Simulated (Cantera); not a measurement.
What does this Cantera script print?

```python
import numpy as np
import cantera as ct

gas_names = """
    C CN CO CO2 C2 CCN CNC C2N2 C2O C3 C3O2 C4 C4N2 C5 N NCO NO NO2 NO3 N2 N2O O O2 O3 Si SiC SiC2 SiN
    SiO SiO2 Si2 Si2C Si2N Si3
""".split()
cond_names = """
    C(gr) Si(cr) Si(L) SiC(b) SiO2(Lqz) SiO2(hqz) SiO2(L) Si2N2O(s) Si3N4(a)
""".split()


# ... load() reads the species with a 1 bar reference pressure and builds the phases ...
atoms = {
    'SiC': {'Si': 1, 'C': 1},
    'CO2': {'C': 1, 'O': 2},
    'N2': {'N': 2},
}
top_T = {'C(gr)': 4500, 'SiC(b)': 3050, 'Si2N2O(s)': 2100, 'Si3N4(a)': 2400}  # K; cautious upper limits of use, not melting points


# ... equilibrate(T, P, feed) seeds the gas with the atoms and calls Mixture.equilibrate('TP', solver="vcs", rtol=1e-11, max_steps=5000) ...
results = []
feed = {'SiC': 1, 'CO2': 0.013, 'N2': 230}  # mol
P = 1333.22  # Pa
for T in [900, 1000, 1100, 1200, 1300, 1400, 1500, 1600, 1700, 1800, 1900, 2000, 2100, 2200]:
    mix = equilibrate(T, P, feed)
    results.append((T, P, feed, dict(zip(mix.species_names, mix.species_moles))))
    x = sorted(zip(gas.X, gas.species_names), reverse=True)
    print(f"T = {T:g} K  P = {P:g} Pa  gas = {mix.phase_moles(0):.4g} mol")
    print("   x: " + "  ".join(f"{s} {v:.3e}" for v, s in x if v > 0.001))
    print("   condensed (mol): " + ("  ".join(f"{mix.phase(i).name} {mix.phase_moles(i):.4g}"
          for i in range(1, mix.n_phases) if mix.phase_moles(i) > 1e-12) or "none"))
```

It prints:

```
T = 900 K  P = 1333.22 Pa  gas = 229.3 mol
   x: N2 1.000e+00
   condensed (mol): C(gr) 1.013  Si2N2O(s) 0.026  Si3N4(a) 0.316
T = 1000 K  P = 1333.22 Pa  gas = 229.3 mol
   x: N2 1.000e+00
   condensed (mol): C(gr) 1.013  Si2N2O(s) 0.026  Si3N4(a) 0.316
T = 1100 K  P = 1333.22 Pa  gas = 229.3 mol
   x: N2 1.000e+00
   condensed (mol): C(gr) 1.013  Si2N2O(s) 0.02598  Si3N4(a) 0.316
T = 1200 K  P = 1333.22 Pa  gas = 229.3 mol
   x: N2 1.000e+00
   condensed (mol): C(gr) 1.012  Si2N2O(s) 0.0255  Si3N4(a) 0.3163
T = 1300 K  P = 1333.22 Pa  gas = 229.3 mol
   x: N2 1.000e+00
   condensed (mol): C(gr) 1.007  Si2N2O(s) 0.01962  Si3N4(a) 0.3202
T = 1400 K  P = 1333.22 Pa  gas = 230 mol
   x: N2 9.999e-01
   condensed (mol): SiC(b) 0.987  Si3N4(a) 0.004303
T = 1500 K  P = 1333.22 Pa  gas = 230 mol
   x: N2 9.999e-01
   condensed (mol): SiC(b) 0.9875  Si3N4(a) 0.003991
T = 1600 K  P = 1333.22 Pa  gas = 230 mol
   x: N2 9.999e-01
   condensed (mol): SiC(b) 0.9907  Si3N4(a) 0.001814
T = 1700 K  P = 1333.22 Pa  gas = 230 mol
   x: N2 9.999e-01
   condensed (mol): SiC(b) 0.9927
T = 1800 K  P = 1333.22 Pa  gas = 230 mol
   x: N2 9.999e-01
   condensed (mol): SiC(b) 0.9899
T = 1900 K  P = 1333.22 Pa  gas = 230 mol
   x: N2 9.998e-01
   condensed (mol): SiC(b) 0.9866
T = 2000 K  P = 1333.22 Pa  gas = 230.1 mol
   x: N2 9.997e-01
   condensed (mol): C(gr) 0.0276  SiC(b) 0.9531
T = 2100 K  P = 1333.22 Pa  gas = 230.2 mol
   x: N2 9.990e-01
   condensed (mol): C(gr) 0.1625  SiC(b) 0.7883
T = 2200 K  P = 1333.22 Pa  gas = 230.8 mol
   x: N2 9.963e-01  Si 2.968e-03
   condensed (mol): C(gr) 0.6492  SiC(b) 0.1494
```

Method: chemical equilibrium by Gibbs-energy minimisation in Cantera with the NASA 1993 tables (ideal gas, pure condensed phases). N2 is the only nitrogen source here; it is nearly inert below about 1500 K, so the nitride shown seldom forms there in practice. Mutual solubility and eutectic melting of coexisting phases are not modelled. The tables' values for SiN are old estimates; treat these amounts as uncertain.
